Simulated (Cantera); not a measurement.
**Titanium nitride, carbide and oxide coatings: Ti(OiPr)4 + O2 + N2 + H2**

A closed system holds: 1 mol Ti(OiPr)4, 4.8 mol O2, 45 mol N2, 32 mol H2, equilibrated at 1.00 bar.

These are equilibrium values from Cantera (NASA tables, ideal gas, pure condensed phases), not measurements of a reactor. Candidate condensed phases: C, C6H6, C7H8, C8H18, H2O, Ti, TiC, TiN, TiO, TiO2, Ti2O3, Ti3O5, Ti4O7; 139 gas species. The feed counts by its element totals alone. Mutual solubility and eutectic melting of coexisting phases are not modelled. TiN: taken at fixed stoichiometry. Condensed phases not in the tables: Magnéli phases beyond Ti4O7. Kinetics and transport are ignored.

From 1073 K to 1223 K the condensed part is C(graphite) + TiO2(rutile). At 1298 K the condensed part is C(graphite) + Ti4O7(s). From 1373 K to 1748 K the condensed part is TiN(s) + Ti3O5(s).

| T (K) | x H2 | x N2 | x CO | x CH4 | x H2O | x CO2 | n C(graphite) | n TiO2(rutile) | n Ti4O7(s) | n TiN(s) | n Ti3O5(s) |
|---|---|---|---|---|---|---|---|---|---|---|---|
| 1073 | 0.432 | 0.446 | 0.106 | 0.00859 | 0.00595 | 0.00158 | 0.292 | 1.00 | 0 | 0 | 0 |
| 1148 | 0.440 | 0.442 | 0.111 | 0.00461 | 0.00234 | 0.000497 | 0.218 | 1.00 | 0 | 0 | 0 |
| 1223 | 0.444 | 0.440 | 0.112 | 0.00262 | 0.001000 | 0.000173 | 0.247 | 1.00 | 0 | 0 | 0 |
| 1298 | 0.445 | 0.438 | 0.115 | 0.00157 | 0.000474 | 6.99e-5 | 0.0349 | 0 | 0.250 | 0 | 0 |
| 1373 | 0.446 | 0.437 | 0.116 | 0.000478 | 0.000507 | 6.41e-5 | 0 | 0 | 0 | 0.0405 | 0.320 |
| 1448 | 0.446 | 0.437 | 0.116 | 0.000148 | 0.000590 | 6.49e-5 | 0 | 0 | 0 | 0.0668 | 0.311 |
| 1523 | 0.446 | 0.437 | 0.116 | 5.14e-5 | 0.000675 | 6.56e-5 | 0 | 0 | 0 | 0.0787 | 0.307 |
| 1598 | 0.446 | 0.437 | 0.116 | 1.98e-5 | 0.000760 | 6.62e-5 | 0 | 0 | 0 | 0.0864 | 0.305 |
| 1673 | 0.446 | 0.437 | 0.116 | 8.34e-6 | 0.000845 | 6.67e-5 | 0 | 0 | 0 | 0.0927 | 0.302 |
| 1748 | 0.446 | 0.437 | 0.116 | 3.80e-6 | 0.000929 | 6.72e-5 | 0 | 0 | 0 | 0.0985 | 0.300 |
x: gas mole fraction; n: condensed amount in mol.
